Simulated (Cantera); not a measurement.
Predominance diagram of B at 1127 °C against the partial pressures of O2 and N2 (log10, bar). Cantera with NASA thermochemical tables; ideal gases at 1 bar, condensed phases pure. Candidates: B(s), BN(s), B2O3(l). Only these pure phases compete in this equilibrium. 

```
log p(N2) \ log p(O2)
        columns: -18, -17.1, -16.3, -15.4, -14.6, -13.7, -12.9, -12, -11.1, -10.3, -9.4, -8.6, -7.7, -6.9, -6, -5.1, -4.3, -3.4, -2.6, -1.7, -0.9, 0
      0  A A B B B B B B B B B B B B B B B B B B B B
   -1.3  A B B B B B B B B B B B B B B B B B B B B B
   -2.7  B B B B B B B B B B B B B B B B B B B B B B
     -4  B B B B B B B B B B B B B B B B B B B B B B
   -5.3  B B B B B B B B B B B B B B B B B B B B B B
   -6.7  B B B B B B B B B B B B B B B B B B B B B B
     -8  B B B B B B B B B B B B B B B B B B B B B B
   -9.3  B B B B B B B B B B B B B B B B B B B B B B
  -10.7  B B B B B B B B B B B B B B B B B B B B B B
    -12  B B B B B B B B B B B B B B B B B B B B B B
```

A: BN(s); B: B2O3(l).
